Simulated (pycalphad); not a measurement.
Source of the numbers: pycalphad with the COST 507 light-alloy database (1999); pressure 1 atm. These are 1990s assessments: newer ones move some temperatures and phases.

Task: How does the equilibrium phase assembly of Al-1.705Si-0.9543C (wt.%) change on cooling from 1850 K to 500 K?

Result: 
| T (K) | phases above | phases below |
|---|---|---|
| 1025.5 | AL4C3 + LIQUID | AL4C3 + AL8SIC7 + LIQUID |
| 989.6 | AL4C3 + AL8SIC7 + LIQUID | AL8SIC7 + LIQUID |
| 925.0 | AL8SIC7 + LIQUID | AL8SIC7 + FCC_A1 + LIQUID |
| 877.7 | AL8SIC7 + FCC_A1 + LIQUID | AL4SIC4 + FCC_A1 + LIQUID |
| 868.2 | AL4SIC4 + FCC_A1 + LIQUID | AL4SIC4 + FCC_A1 |
| 818.1 | AL4SIC4 + FCC_A1 | AL4SIC4 + DIAMOND_A4 + FCC_A1 |
| 698 ± 1 | AL4SIC4 + DIAMOND_A4 + FCC_A1 | AL8SIC7 + DIAMOND_A4 + FCC_A1 |
Changes were sought between steps of 25 K, so a narrower field can be missed. At the top of the range, 1850 K, the alloy is not yet fully liquid: it holds LIQUID + AL4C3.

Database names, with the compositions (at.%) that they take in these runs: AL4C3: Al 57 C 43; AL8SIC7: Al 50 C 44 Si 6; AL4SIC4: Al 44 C 44 Si 11. FCC_A1 is fcc; DIAMOND_A4 is diamond (Si).
